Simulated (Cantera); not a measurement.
Charge: 1 mol CHF₃, 0.66 mol HCl, equilibrated at 1402 °C and 220 Pa.

These are equilibrium values from Cantera (NASA tables, ideal gas, pure condensed phases), not measurements of a reactor. Candidate condensed phases: C, C₆H₆, C₇H₈, C₈H₁₈; 118 gas species. Gases not in the tables: C₂F₆ and larger saturated fluorocarbons. Kinetics and transport are ignored.

Base state: HF 0.621, Cl 0.232, CF₄ 0.127, HCl 0.00956, Cl₂ 0.00420, CF₂ 0.00335, F 0.00165, CClF₃ 0.000405 (mole fractions); condensed: C(graphite).

What changes in the equilibrium state with this change: HCl from 0.66 to 0.21 mol?


```tsv
species	before	after
HF	0.621	0.644
CF₄	0.127	0.237
Cl	0.232	0.106
Cl₂	0.00420	0.000883
HCl	0.00956	0.00389
ClF	5.96e-5	3.20e-5
CF₃	0.000205	0.000328
C(graphite), mol	0.655	0.547
```

What changes in the equilibrium state with this change: temperature from 1402 °C to 1850 °C?


```tsv
species	before	after
HF	0.621	0.532
Cl	0.232	0.211
F	0.00165	0.133
CF₄	0.127	0.0244
CF₂	0.00335	0.0968
CF	1.11e-6	0.00109
H	1.97e-7	1.55e-5
Cl₂	0.00420	7.38e-5
CClF₃	0.000405	1.45e-5
C(graphite), mol	0.655	0.613
```
